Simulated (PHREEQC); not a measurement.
PHREEQC input (Pitzer model, pitzer.dat):

```
SOLUTION 1
  temp 20
  units mmol/kgw
  pH 3.65
  Na 163
  K 9.62
  Ca 17.2
  Mg 36.2
  Cl 87.2
  S(6) 94.8
  Mn 0.0306
  B 5.06
END
```

Output (species under 1e-08 mol/kgw left out):

```
Initial solution 1.

-----------------------------Solution composition------------------------------

	Elements           Molality       Moles

	B                 5.060e-03   5.060e-03
	Ca                1.720e-02   1.720e-02
	Cl                8.720e-02   8.720e-02
	K                 9.620e-03   9.620e-03
	Mg                3.620e-02   3.620e-02
	Mn                3.060e-05   3.060e-05
	Na                1.630e-01   1.630e-01
	S(6)              9.480e-02   9.480e-02

----------------------------Description of solution----------------------------

                                       pH  =   3.650
                                       pe  =   4.000
    Specific Conductance (µS/cm,  20°C)  = 20028
                        Density (g/cm³)  =   1.01403
                               Volume (L)  =   1.00412
                        Activity of water  =   0.994
                 Ionic strength (mol/kgw)  =   4.260e-01
                       Mass of water (kg)  =   1.000e+00
                 Total alkalinity (eq/kg)  =  -7.061e-04
                       Temperature (°C)  =  20.00
                  Electrical balance (eq)  =   3.387e-03
 Percent error, 100*(Cat-|An|)/(Cat+|An|)  =   0.61
                               Iterations  =  10
                         Gamma iterations  =   4
                      Osmotic coefficient  =   0.78689
                         Density of water  =   0.99820
                                  Total H  = 1.110283e+02
                                  Total O  = 5.590060e+01

----------------------------Distribution of species----------------------------

                                                    MacInnes  MacInnes
                                MacInnes       Log       Log       Log    mole V
   Species          Molality    Activity  Molality  Activity     Gamma  cm³/mol

   H+              3.374e-04   2.239e-04    -3.472    -3.650    -0.178      0.00
   H2O             5.551e+01   9.942e-01     1.744    -0.003     0.000     18.05
B             5.060e-03
   B(OH)3          5.060e-03   4.988e-03    -2.296    -2.302    -0.006     38.83
   B(OH)4-         2.351e-08   1.278e-08    -7.629    -7.894    -0.265     (0)
Ca            1.720e-02
   Ca+2            1.720e-02   2.785e-03    -1.764    -2.555    -0.791    -17.04
Cl            8.720e-02
   Cl-             8.720e-02   5.760e-02    -1.059    -1.240    -0.180     18.46
K             9.620e-03
   K+              9.620e-03   6.374e-03    -2.017    -2.196    -0.179      9.34
Mg            3.620e-02
   Mg+2            3.620e-02   7.063e-03    -1.441    -2.151    -0.710    -20.49
Mn            3.060e-05
   Mn+2            3.060e-05   5.253e-06    -4.514    -5.280    -0.765    -16.93
Na            1.630e-01
   Na+             1.630e-01   1.123e-01    -0.788    -0.950    -0.162     -0.95
S(6)          9.480e-02
   SO4-2           9.443e-02   1.343e-02    -1.025    -1.872    -0.847     16.91
   HSO4-           3.687e-04   2.496e-04    -3.433    -3.603    -0.169     40.44

------------------------------Saturation indices-------------------------------

  Phase               SI** log IAP   log K(293 K,   1 atm)

  Arcanite         -4.31     -6.26   -1.95  K2SO4
  Bischofite       -9.30     -4.65    4.65  MgCl2:6H2O
  Borax           -16.28     -3.82   12.46  Na2(B4O5(OH)4):8H2O
  Boric_acid,s     -2.27     -2.30   -0.03  B(OH)3
  Brucite         -12.24    -23.19  -10.94  Mg(OH)2
  Carnallite      -12.48     -8.08    4.40  KMgCl3:6H2O
  Epsomite         -2.16     -4.04   -1.89  MgSO4:7H2O
  Glaserite        -7.40    -11.28   -3.88  NaK3(SO4)2
  Glauberite       -2.89     -8.20   -5.31  Na2Ca(SO4)2
  Goergeyite        1.26    -28.40  -29.66  K2Ca5(SO4)6H2O
  Gypsum            0.17     -4.43   -4.60  CaSO4:2H2O
  H2O(g)           -1.64     -0.00    1.63  H2O
  Halite           -3.76     -2.19    1.57  NaCl
  Hexahydrite      -2.48     -4.04   -1.55  MgSO4:6H2O
  K2B4O7:4H2O     -20.20     -6.30   13.91  K2B4O7:4H2O
  Kainite          -7.27     -7.47   -0.19  KMgClSO4:3H2O
  KB5O8:4H2O      -14.72    -10.05    4.67  KB5O8:4H2O
  Kieserite        -3.84     -4.03   -0.18  MgSO4:H2O
  Leonhardite      -3.15     -4.03   -0.89  MgSO4:4H2O
  Leonite          -6.32    -10.30   -3.98  K2Mg(SO4)2:4H2O
  MgCl2_2H2O      -19.62     -4.64   14.98  MgCl2:2H2O
  MgCl2_4H2O      -11.72     -4.64    7.08  MgCl2:4H2O
  Mirabilite       -2.33     -3.80   -1.46  Na2SO4:10H2O
  Misenite        -41.76    -52.57  -10.81  K8H6(SO4)7
  NaB5O8:5H2O     -14.70     -8.80    5.89  NaB5O8:5H2O
  NaBO2:4H2O       -9.18      0.39    9.57  NaBO2:4H2O
  Pentahydrite     -2.75     -4.04   -1.28  MgSO4:5H2O
  Polyhalite       -5.40    -19.14  -13.74  K2MgCa2(SO4)4:2H2O
  Portlandite     -18.40    -23.59   -5.19  Ca(OH)2
  Schoenite        -5.97    -10.30   -4.33  K2Mg(SO4)2:6H2O
  Sylvite          -4.28     -3.44    0.84  KCl
  Syngenite        -4.36    -10.69   -6.33  K2Ca(SO4)2:H2O
  Thenardite       -3.49     -3.77   -0.28  Na2SO4

**For a gas, SI = log10(fugacity). Fugacity = pressure * phi / 1 atm.
  For ideal gases, phi = 1.
```

No solid was allowed to form. Examples of supersaturated solids here: Gypsum. Others may be too. Rows of some solids may be left out of the saturation table. The pe isn't typed and stays at its default of 4, so the indices of metals, sulfur and redox gases mean little.
